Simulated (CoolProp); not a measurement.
A single-stage vapour-compression cycle with the fluid: evaporating at 308.15 K (dew point), condensing at 337.15 K (bubble point), superheat 8 K, subcooling 8 K, compressor efficiency 0.6, no pressure losses. The same conditions are run with several fluids, on thermodynamics alone (safety and materials aside).

The numbers come from the reference Helmholtz-energy equation of state of each fluid (1-butene: Lemmon 2005; chloromethane (R40): Thol 2014; propyne: Polt 1992; hydrogen sulfide: Lemmon 2006; isohexane: Lemmon 2006; 1,2-dichloroethane: Thol 2015) in CoolProp. The equations of Platzer and Polt are older, rougher fits.

```
fluid                cooling COP  pressure ratio  discharge temperature (K)  refrigerating effect (kJ/kg)  volumetric capacity (kJ/m³)
-------------------  -----------  --------------  -------------------------  ----------------------------  ---------------------------
1-butene                    5.91            2.10                      353.8                           312                         2930
chloromethane (R40)         5.76            2.04                      386.1                           335                         5560
propyne                     5.81            2.05                      366.2                           413                         5500
hydrogen sulfide            5.23            1.84                      389.6                           355                        14600
isohexane                   6.07            2.72                      345.7                           306                          431
1,2-dichloroethane          6.14            3.17                      378.3                           329                          207
```
